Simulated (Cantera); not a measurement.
Cantera with NASA thermochemical tables; ideal gases at 1 bar, condensed phases pure. Values are per mole of reaction as written; species without (g) are pure solids or liquids, kept so even where they would boil at 1 bar.

PbO → Pb + O(g), with ΔH° = 468.6 kJ and ΔS° = 159.5 J/K at 300 K.

**Question.** How far is the shortcut ΔG° ≈ ΔH°(300 K) − T·ΔS°(300 K) from the full temperature-dependent value at 723, 798, 873, 948, 1023, 1098, 1173, 1248, 1323 K?

**Answer.** 
```json
[
 {"T (K)": "723", "shortcut (kJ)": "353.2", "full (kJ)": "352.5", "difference (kJ)": "0.8", "difference in log10 K": "-0.05", "condensed phases": "PbO(red), Pb(l)"},
 {"T (K)": "798", "shortcut (kJ)": "341.3", "full (kJ)": "340.1", "difference (kJ)": "1.2", "difference in log10 K": "-0.08", "condensed phases": "PbO(yellow), Pb(l)"},
 {"T (K)": "873", "shortcut (kJ)": "329.3", "full (kJ)": "327.7", "difference (kJ)": "1.6", "difference in log10 K": "-0.09", "condensed phases": "PbO(yellow), Pb(l)"},
 {"T (K)": "948", "shortcut (kJ)": "317.3", "full (kJ)": "315.4", "difference (kJ)": "1.9", "difference in log10 K": "-0.11", "condensed phases": "PbO(yellow), Pb(l)"},
 {"T (K)": "1023", "shortcut (kJ)": "305.4", "full (kJ)": "303.1", "difference (kJ)": "2.2", "difference in log10 K": "-0.11", "condensed phases": "PbO(yellow), Pb(l)"},
 {"T (K)": "1098", "shortcut (kJ)": "293.4", "full (kJ)": "290.9", "difference (kJ)": "2.5", "difference in log10 K": "-0.12", "condensed phases": "PbO(yellow), Pb(l)"},
 {"T (K)": "1173", "shortcut (kJ)": "281.4", "full (kJ)": "279.0", "difference (kJ)": "2.4", "difference in log10 K": "-0.11", "condensed phases": "PbO(l), Pb(l)"},
 {"T (K)": "1248", "shortcut (kJ)": "269.5", "full (kJ)": "268.5", "difference (kJ)": "0.9", "difference in log10 K": "-0.04", "condensed phases": "PbO(l), Pb(l)"},
 {"T (K)": "1323", "shortcut (kJ)": "257.5", "full (kJ)": "258.1", "difference (kJ)": "-0.6", "difference in log10 K": "0.02", "condensed phases": "PbO(l), Pb(l)"}
]
```
The shortcut ignores heat capacities and the phase changes listed.
